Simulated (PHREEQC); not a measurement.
PHREEQC input (ion-association model, wateq4f.dat):

```
SOLUTION_SPECIES
  PO4-3 + 3H+ = H3PO4  # constants of phreeqc.dat
    -log_k 21.721
    -delta_h -10.1 kJ
SOLUTION 1
  temp 90
  units mol/kgw
  pH 7 charge
  P 0.067
  K 0.067
  F 0.0013
  Na 0.0026
  Cl 0.0013
END
```

Output:

```
Initial solution 1.

-----------------------------Solution composition------------------------------

	Elements           Molality       Moles

	Cl                1.300e-03   1.300e-03
	F                 1.300e-03   1.300e-03
	K                 6.700e-02   6.700e-02
	Na                2.600e-03   2.600e-03
	P                 6.700e-02   6.700e-02

----------------------------Description of solution----------------------------

                                       pH  =   4.611      Charge balance
                                       pe  =   4.000
                        Activity of water  =   0.998
                 Ionic strength (mol/kgw)  =   7.008e-02
                       Mass of water (kg)  =   1.000e+00
                 Total alkalinity (eq/kg)  =  -5.331e-12
                       Temperature (°C)  =  90.00
                  Electrical balance (eq)  =   1.832e-11
 Percent error, 100*(Cat-|An|)/(Cat+|An|)  =   0.00
                               Iterations  =   9
                                  Total H  = 1.111464e+02
                                  Total O  = 5.577422e+01

----------------------------Distribution of species----------------------------

                                               Log       Log       Log    mole V
   Species          Molality    Activity  Molality  Activity     Gamma  cm³/mol

   H+              2.985e-05   2.451e-05    -4.525    -4.611    -0.086      0.00
   OH-             1.981e-08   1.511e-08    -7.703    -7.821    -0.118     (0)
   H2O             5.551e+01   9.976e-01     1.744    -0.001     0.000     18.66
Cl            1.300e-03
   Cl-             1.300e-03   9.936e-04    -2.886    -3.003    -0.117     (0)
F             1.300e-03
   F-              1.179e-03   8.986e-04    -2.929    -3.046    -0.118     (0)
   HF              1.192e-04   1.212e-04    -3.924    -3.917     0.007     (0)
   NaF             1.029e-06   1.046e-06    -5.987    -5.980     0.007     (0)
   HF2-            5.906e-07   4.503e-07    -6.229    -6.347    -0.118     (0)
   H2F2            2.799e-09   2.844e-09    -8.553    -8.546     0.007     (0)
H(0)          4.921e-21
   H2              2.461e-21   2.501e-21   -20.609   -20.602     0.007     (0)
K             6.700e-02
   K+              6.698e-02   5.119e-02    -1.174    -1.291    -0.117     (0)
   KHPO4-          2.255e-05   1.774e-05    -4.647    -4.751    -0.104     (0)
Na            2.600e-03
   Na+             2.598e-03   2.023e-03    -2.585    -2.694    -0.109     (0)
   NaF             1.029e-06   1.046e-06    -5.987    -5.980     0.007     (0)
   NaHPO4-         8.913e-07   7.012e-07    -6.050    -6.154    -0.104     (0)
O(0)          2.179e-34
   O2              1.090e-34   1.107e-34   -33.963   -33.956     0.007     (0)
P             6.700e-02
   H2PO4-          6.615e-02   5.204e-02    -1.179    -1.284    -0.104     (0)
   HPO4-2          4.754e-04   1.777e-04    -3.323    -3.750    -0.427     (0)
   H3PO4           3.492e-04   3.548e-04    -3.457    -3.450     0.007     (0)
   KHPO4-          2.255e-05   1.774e-05    -4.647    -4.751    -0.104     (0)
   NaHPO4-         8.913e-07   7.012e-07    -6.050    -6.154    -0.104     (0)
   PO4-3           8.686e-11   9.495e-12   -10.061   -11.022    -0.961     (0)

------------------------------Saturation indices-------------------------------

  Phase               SI** log IAP   log K(363 K,   1 atm)

  H2(g)           -17.22    -20.60   -3.38  H2
  H2O(g)           -0.13     -0.00    0.13  H2O
  Halite           -7.40     -5.70    1.70  NaCl
  O2(g)           -30.84    -33.96   -3.11  O2

**For a gas, SI = log10(fugacity). Fugacity = pressure * phi / 1 atm.
  For ideal gases, phi = 1.
```

This is a speciation only: nothing precipitates in the calculation. H3PO4, which wateq4f.dat lacks, is added to it with the constant of phreeqc.dat. At this temperature some constants are extrapolated from 25 °C, and those without enthalpy data are left unchanged. Rows of some solids may be left out of the saturation table. The pe isn't typed and stays at its default of 4, so the indices of metals, sulfur and redox gases mean little. Solids whose constants lack an enthalpy keep their 25 °C log K in the table.
